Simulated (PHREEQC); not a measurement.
PHREEQC input (ion-association model, wateq4f.dat):

```
SOLUTION 1
  temp 25
  units mmol/kgw
  pH 7 charge
  N(5) 10.4
  Ni 6.7
  Cl 3
END
```

Output (species under 1e-10 mol/kgw left out):

```
Initial solution 1.

-----------------------------Solution composition------------------------------

	Elements           Molality       Moles

	Cl                3.000e-03   3.000e-03
	N(5)              1.040e-02   1.040e-02
	Ni                6.700e-03   6.700e-03

----------------------------Description of solution----------------------------

                                       pH  =   6.129      Charge balance
                                       pe  =   4.000
                        Activity of water  =   1.000
                 Ionic strength (mol/kgw)  =   2.004e-02
                       Mass of water (kg)  =   1.000e+00
                 Total alkalinity (eq/kg)  =   3.216e-13
                       Temperature (°C)  =  25.00
                  Electrical balance (eq)  =   3.769e-11
 Percent error, 100*(Cat-|An|)/(Cat+|An|)  =   0.00
                               Iterations  =   4
                                  Total H  = 1.110124e+02
                                  Total O  = 5.553742e+01

----------------------------Distribution of species----------------------------

                                               Log       Log       Log    mole V
   Species          Molality    Activity  Molality  Activity     Gamma  cm³/mol

   H+              8.349e-07   7.426e-07    -6.078    -6.129    -0.051      0.00
   OH-             1.555e-08   1.348e-08    -7.808    -7.870    -0.062     (0)
   H2O             5.551e+01   9.997e-01     1.744    -0.000     0.000     18.07
Cl            3.000e-03
   Cl-             2.971e-03   2.577e-03    -2.527    -2.589    -0.062     (0)
   NiCl+           2.849e-05   2.480e-05    -4.545    -4.605    -0.060     (0)
   NiCl2           2.310e-07   2.321e-07    -6.636    -6.634     0.002     (0)
N(5)          1.040e-02
   NO3-            1.040e-02   8.988e-03    -1.983    -2.046    -0.063     (0)
Ni            6.700e-03
   Ni+2            6.670e-03   3.832e-03    -2.176    -2.417    -0.241     (0)
   NiCl+           2.849e-05   2.480e-05    -4.545    -4.605    -0.060     (0)
   NiOH+           8.180e-07   7.121e-07    -6.087    -6.147    -0.060     (0)
   NiCl2           2.310e-07   2.321e-07    -6.636    -6.634     0.002     (0)
   Ni(OH)2         6.913e-10   6.945e-10    -9.160    -9.158     0.002     (0)

------------------------------Saturation indices-------------------------------

  Phase               SI** log IAP   log K(298 K,   1 atm)

  Bunsenite        -2.61      9.84   12.45  NiO
  H2(g)           -20.26    -23.41   -3.15  H2
  H2O(g)           -1.51     -0.00    1.51  H2O
  Ni(OH)2          -0.96      9.84   10.80  Ni(OH)2
  O2(g)           -42.67    -45.56   -2.89  O2

**For a gas, SI = log10(fugacity). Fugacity = pressure * phi / 1 atm.
  For ideal gases, phi = 1.
```

This is a speciation only: nothing precipitates in the calculation. Rows of some solids may be left out of the saturation table. The pe isn't typed and stays at its default of 4, so the indices of metals, sulfur and redox gases mean little.
